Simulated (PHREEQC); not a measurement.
PHREEQC input (Pitzer model, pitzer.dat):

```
SOLUTION 1
  temp 25
  units mol/kgw
  pH 7 charge
  Cl 5.7
  Li 5.7
END
```

Output (species under 1e-08 mol/kgw left out):

```
Initial solution 1.

-----------------------------Solution composition------------------------------

	Elements           Molality       Moles

	Cl                5.700e+00   5.700e+00
	Li                5.700e+00   5.700e+00

----------------------------Description of solution----------------------------

                                       pH  =   5.897      Charge balance
                                       pe  =   4.000
    Specific Conductance (µS/cm,  25°C)  = 220756
                        Density (g/cm³)  =   1.11044
                               Volume (L)  =   1.11815
                        Activity of water  =   0.699
                 Ionic strength (mol/kgw)  =   5.700e+00
                       Mass of water (kg)  =   1.000e+00
                 Total alkalinity (eq/kg)  =   9.027e-16
                       Temperature (°C)  =  25.00
                  Electrical balance (eq)  =   2.091e-12
 Percent error, 100*(Cat-|An|)/(Cat+|An|)  =   0.00
                               Iterations  =   8
                         Gamma iterations  =   5
                      Osmotic coefficient  =   1.74119
                         Density of water  =   0.99704
                                  Total H  = 1.110124e+02
                                  Total O  = 5.550622e+01

----------------------------Distribution of species----------------------------

                                                    MacInnes  MacInnes
                                MacInnes       Log       Log       Log    mole V
   Species          Molality    Activity  Molality  Activity     Gamma  cm³/mol

   OH-             9.923e-08   5.578e-09    -7.003    -8.254    -1.250      4.33
   H+              9.923e-08   1.269e-06    -7.003    -5.897     1.107      0.00
   H2O             5.551e+01   6.994e-01     1.744    -0.155     0.000     18.07
Cl            5.700e+00
   Cl-             5.700e+00   3.455e+00     0.756     0.538    -0.217     20.05
Li            5.700e+00
   Li+             5.700e+00   5.865e+01     0.756     1.768     1.012      0.16

------------------------------Saturation indices-------------------------------

  Phase               SI** log IAP   log K(298 K,   1 atm)

  H2O(g)           -1.66     -0.16    1.50  H2O

**For a gas, SI = log10(fugacity). Fugacity = pressure * phi / 1 atm.
  For ideal gases, phi = 1.
```

This is a speciation only: nothing precipitates in the calculation. Rows of some solids may be left out of the saturation table. The pe isn't typed and stays at its default of 4, so the indices of metals, sulfur and redox gases mean little.
